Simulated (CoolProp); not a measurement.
A single-stage vapour-compression cycle with R1123: evaporating at 206.15 K (dew point), condensing at 242.15 K (bubble point), superheat 10 K, subcooling 2 K, compressor efficiency 0.85, no pressure losses. Each further row changes one setting.

Computed with CoolProp (reference Helmholtz-energy equation of state, Akasaka 2020).

```
case                              cooling COP  pressure ratio  discharge temperature (K)  refrigerating effect (kJ/kg)  volumetric capacity (kJ/m³)
--------------------------------  -----------  --------------  -------------------------  ----------------------------  ---------------------------
as stated                                4.17            5.18                      282.0                           192                          670
evaporating temperature 211.15 K         5.07            3.97                      276.6                           195                          874
condensing temperature 237.15 K          4.95            4.27                      273.9                           199                          694
subcooling 7 K                           4.32            5.18                      282.0                           199                          694
superheat 20 K                           4.13            5.18                      292.8                           199                          662
compressor efficiency 0.75               3.68            5.18                      289.1                           192                          670
```
